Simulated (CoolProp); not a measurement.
Vapour-liquid equilibrium of R134a (1) + CF3OCH3 (HFE-143m) (2) at -3.55 °C; x and y are mole fractions of (1).

The numbers come from the multi-fluid Helmholtz-energy mixture model, Tillner-Roth 1994 and Akasaka 2012; pair parameters Bell 2016 in CoolProp.

| x | bubble pressure (bar) | y at the bubble point | dew pressure at overall composition x (bar) | liquid density (mol/L) |
|---|---|---|---|---|
| 0.05 | 2.283 | 0.059 | 2.279 | 11.84 |
| 0.2 | 2.350 | 0.226 | 2.340 | 11.98 |
| 0.35 | 2.407 | 0.381 | 2.396 | 12.12 |
| 0.5 | 2.456 | 0.529 | 2.447 | 12.27 |
| 0.65 | 2.498 | 0.672 | 2.492 | 12.42 |
| 0.8 | 2.532 | 0.812 | 2.530 | 12.58 |
| 0.95 | 2.561 | 0.953 | 2.561 | 12.75 |

No azeotrope shows between x = 0.05 and 0.95.

The pair parameters rest on a limited set of measurements; away from them the model extrapolates.
